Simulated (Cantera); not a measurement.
Feed: 1 mol SiH4, 0.045 mol C2H4, 16 mol H2.

These are equilibrium values from Cantera (NASA tables, ideal gas, pure condensed phases), not measurements of a reactor. Candidate condensed phases: C, C6H6, C7H8, C8H18, Si, SiC; 87 gas species. Mutual solubility and eutectic melting of coexisting phases are not modelled. Equilibrium is a limit: real reactors are often held back by kinetics, nucleation or transport.

Stable condensed phases, one row left out:

```
T in K \ P in Pa
            100    240    560   1300   3200   7500  18000  42000 100000
   2523       A      A      A      A      A      A      B      C      C
   2373       A      A      A      A      A      C      C      C      C
   2223       A      A      D      C      C      C      C      C      C
   2073       D      C      C      C      C      C      C      C      C
   1773       C      C      C      C      C      C      C      C      C
   1623       C      C      C      C      C      C      C      C      C
   1473       C      C      C      C      C      C      C      C      C
   1323       C      C      C      C      C      C      C      C      C
```

A: gas only; B: Si; C: Si + SiC; D: SiC.

Task: Give the row for 1923 K.

Result: 100: Si + SiC; 240: Si + SiC; 560: Si + SiC; 1300: Si + SiC; 3200: Si + SiC; 7500: Si + SiC; 18000: Si + SiC; 42000: Si + SiC; 100000: Si + SiC.
